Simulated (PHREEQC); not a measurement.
0.01 g of hydrous ferric oxide (600 m²/g; 0.2 weak and 0.005 strong sites per Fe, Dzombak-Morel constants, diffuse double layer) in 1 kg of water with 0.01 mol/kgw of an inert sodium salt and 2.4e-08 mol/kgw H3BO3 and 1.6e-06 mol/kgw NaAsO2, at 25 °C; the pH is set by adding NaOH or the inert anion's acid. No oxygen is let in. No CO2 enters from the air. No solid was allowed to form.

The series has 17 steps of pH, from 4 to 12.

The numbers come from PHREEQC with the ion-association model, wateq4f.dat.

Near which pH is half of the As sorbed, and on which side is more sorbed?

Near pH 9.6, with more sorbed at lower pH.
